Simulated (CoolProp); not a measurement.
A single-stage vapour-compression cycle with the fluid: evaporating at 309.15 K (dew point), condensing at 343.15 K (bubble point), superheat 0 K, subcooling 0 K, compressor efficiency 0.7, no pressure losses. The same conditions are run with several fluids, on thermodynamics alone (safety and materials aside).

Model: reference Helmholtz-energy equation of state of each fluid (benzene: Thol 2012; isobutene: Lemmon 2005; R1234ze(Z): Akasaka 2019; R1233zd(E): Akasaka 2022; methanol: de Reuck 1993; carbonyl sulfide: Lemmon 2006), in CoolProp.

```tsv
fluid	cooling COP	pressure ratio	discharge temperature (K)	refrigerating effect (kJ/kg)	volumetric capacity (kJ/m³)
benzene	5.83	3.56	362.6	?	231
isobutene	5.24	2.34	347.0	259	2670
R1234ze(Z)	?	2.63	349.7	?	1910
R1233zd(E)	5.42	2.70	347.1	143	1470
methanol	5.86	?	416.6	1060	400
carbonyl sulfide	4.92	2.03	373.6	179	8720
```

Fill in the missing entries.


- benzene, refrigerating effect (kJ/kg): 364
- R1234ze(Z), cooling COP: 5.38
- R1234ze(Z), refrigerating effect (kJ/kg): 153
- methanol, pressure ratio: 4.27
